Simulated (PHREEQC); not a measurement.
## Alkaline etch or developer: speciation

Consider water at 45 °C with 35 mmol/kgw NaOH, 0.15 mmol/kgw H4SiO4 and 80 mmol/kgw K3PO4. Closed to the air; pH follows from the charge balance.

Equilibrium calculation in PHREEQC: ion-association model, phreeqc.dat.

Question: Give the saturation index SI = log(IAP/K) of Quartz (SiO2), SiO2(a) (SiO2), Chalcedony (SiO2), before anything precipitates. Which could form?

Answer: Quartz -2.79; SiO2(a) -3.93; Chalcedony -3.16. All of them are undersaturated. (pH 11.88.)

At this temperature some constants are extrapolated from 25 °C, and those without enthalpy data are left unchanged.
